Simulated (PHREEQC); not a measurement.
1.4 g of hydrous ferric oxide (600 m²/g; 0.2 weak and 0.005 strong sites per Fe, Dzombak-Morel constants, diffuse double layer) in 1 kg of water with 0.01 mol/kgw of an inert sodium salt and 4.6e-06 mol BaCl2 and 3.6e-05 mol CaCl2, at 25 °C; the pH is set by adding NaOH or the inert anion's acid. Oxygen alone is held at its pressure in air (log pO2 = -0.68). No CO2 enters from the air. No solid was allowed to form.

Base run: PHREEQC, ion-association model, wateq4f.dat. Each further column changes one thing. The table gives Ba sorbed (%).

```
pH    base  no electrostatic term (-no_edl)  background salt from 0.01 to 0.001 mol/kgw  oxide from 1.4 to 7 g/kgw  0.0088 mol/kgw MgCl2 added
---  -----  -------------------------------  ------------------------------------------  -------------------------  --------------------------
4      0.0                              0.7                                         0.0                        0.0                         0.0
4.5    0.0                              2.3                                         0.0                        0.0                         0.0
5      0.0                              6.9                                         0.0                        0.0                         0.0
5.5    0.0                             18.4                                         0.0                        0.2                         0.1
6      0.2                             39.2                                         0.1                        1.1                         0.3
6.5    1.4                             62.4                                         1.2                        6.5                         1.5
7.5   41.9                             85.6                                        44.8                       79.6                        10.0
8     81.7                             88.1                                        84.4                       97.0                         7.8
8.5   96.8                                …                                           …                       99.6                           …
9     99.6                             83.9                                        99.7                      100.0                         1.7
9.5   99.9                             73.4                                       100.0                      100.0                         0.6
10   100.0                             54.0                                       100.0                      100.0                         0.3
```

**Question.** Complete the blanks.

**Answer.** 
- 8.5, no electrostatic term (-no_edl): 87.8
- 8.5, background salt from 0.01 to 0.001 mol/kgw: 97.6
- 8.5, 0.0088 mol/kgw MgCl2 added: 4.2

 In at least one series the solution becomes supersaturated in solids that the run did not let form, among them Brucite.
